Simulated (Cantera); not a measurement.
Charge: 1 mol PbO, 2.4 mol CO, 0.71 mol N2, held at 2125 K and 225 Torr.

Cantera equilibrium calculation (NASA polynomials, part measured and part estimated; ideal gas, pure solids and liquids). Candidate condensed phases: C, Pb, PbO, PbO2, Pb3O4; 27 gas species. Gases not in the tables: (PbO)n polymers. Equilibrium is a limit: real reactors are often held back by kinetics, nucleation or transport.

Base state: CO 0.346, CO2 0.237, Pb 0.237, N2 0.173, PbO 0.00573, Pb2 6.53e-5, NO 4.78e-5, O2 1.95e-5 (mole fractions); condensed: gas only.

Task: What changes in the equilibrium state with this change: 0.12 mol CH4 added?

Result: 
```tsv
species	before	after
CO	0.346	0.405
Pb	0.237	0.220
N2	0.173	0.159
CO2	0.237	0.158
H2O	0	0.0352
H2	0	0.0179
H	0	0.000887
OH	0	0.000216
O2	1.95e-5	6.34e-6
PbO	0.00573	0.00303
NO	4.78e-5	2.61e-5
```
Further candidate phases: C6H6, C7H8, C8H18, H2O.
